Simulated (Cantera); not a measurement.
Standard-state values (1 bar) from the NASA 1993 polynomials, evaluated with Cantera. Values are per mole of reaction as written; species without (g) are pure solids or liquids, kept so even where they would boil at 1 bar. TaC: taken at fixed stoichiometry.

Problem. Between 875 and 1075 K, where is each reaction favourable under standard conditions?
- 3 Ta + O₃(g) + 3 CH₃OH(g) ⇌ 3 TaC + 6 H₂O(g)

Solution. 
- 3 Ta + O₃(g) + 3 CH₃OH(g) ⇌ 3 TaC + 6 H₂O(g): ΔG° is -1594 kJ at 875 K and -1637 kJ at 1075 K; it stays negative (K > 1). ΔH° is -1407 kJ and ΔS° 214 J/K at 1075 K.
